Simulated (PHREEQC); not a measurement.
Predominance of Zn at 25 °C: total Zn 0.0001 mol/kgw, in an inert sodium salt; pH is set by adding NaOH or an inert acid, and the ionic strength runs from 0.10 to 0.42 mol/kgw over the map. No CO2 enters from the air. The second axis is log10 of total P in mol/kgw; Zn is present as Zn, under 0.21 atm of O2. The run lets Zincite(c), Zn3(PO4)2:4w precipitate or redissolve, and no other solid.  Each point names the form that holds most of the Zn.

Model: ion-association model, wateq4f.dat, run in PHREEQC.

Which form predominates at each of these points? (1) pH 7.5, log total P -2.45; (2) pH 9, log total P -3.7; (3) pH 2, log total P -1.2; (4) pH 8.5, log total P -1.62; (5) pH 7, log total P -4.53; (6) pH 9, log total P -6.2.

(1) Zn3(PO4)2:4w (solid); (2) Zincite(c) (solid); (3) Zn+2; (4) Zn3(PO4)2:4w (solid); (5) Zn+2; (6) Zincite(c) (solid).

Phases and species missing from the database can't appear, and slow reactions may keep a real system off this map. H3PO4, which wateq4f.dat lacks, is added to it with the constant of phreeqc.dat. The database has no phosphate complexes of Zn.
